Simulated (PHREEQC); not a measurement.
Consider water at 20 °C with 0.0019 mol/kgw Pb(NO3)2, 0.039 mol/kgw NaH2PO4 and 0.044 mol/kgw Na2SO4. It is in equilibrium with CO2 at log p = -3.4 (atm). Otherwise closed; pH follows from the charge balance.

Model: ion-association model, wateq4f.dat, run in PHREEQC.

The pH is 4.52. The ionic strength is 0.158 mol/kgw.

```json
[
 {"species": "Na+", "molality": "0.120", "activity": "0.0912", "log γ": "-0.120"},
 {"species": "H2PO4-", "molality": "0.0387", "activity": "0.0295", "log γ": "-0.118"},
 {"species": "SO4-2", "molality": "0.0357", "activity": "0.0115", "log γ": "-0.493"},
 {"species": "NaSO4-", "molality": "0.00666", "activity": "0.00508", "log γ": "-0.118"},
 {"species": "NO3-", "molality": "0.00379", "activity": "0.00272", "log γ": "-0.145"},
 {"species": "PbSO4", "molality": "0.00113", "activity": "0.00117", "log γ": "0.016"},
 {"species": "Pb+2", "molality": "0.000548", "activity": "0.000182", "log γ": "-0.480"},
 {"species": "Pb(SO4)2-2", "molality": "0.000213", "activity": "7.05e-5", "log γ": "-0.480"}
]
```

No solid was allowed to form. Saturation is exceeded, for instance for Hxypyromorphite, Anglesite; the values hold only as long as no solid forms. H3PO4, which wateq4f.dat lacks, is added to it with the constant of phreeqc.dat. The database has no phosphate complexes of Pb.
